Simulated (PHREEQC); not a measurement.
## Leach liquor (model solution)

Consider water at 20 °C with 0.078 mol HCl, 0.00061 mol FeSO4 and 0.07 mol Fe2(SO4)3 per kg of water. Closed to the air; pH follows from the charge balance.

The numbers come from PHREEQC with the ion-association model, phreeqc.dat.

### Question
Give the saturation index SI = log(IAP/K) of Hematite (Fe2O3), Melanterite (FeSO4:7H2O), Goethite (FeOOH), Fe(OH)3(a) (Fe(OH)3), before anything precipitates. Which could form?

### Answer
Hematite +6.84; Melanterite -3.71; Goethite +2.43; Fe(OH)3(a) -3.29. Supersaturated: Hematite, Goethite. (pH 1.58.)
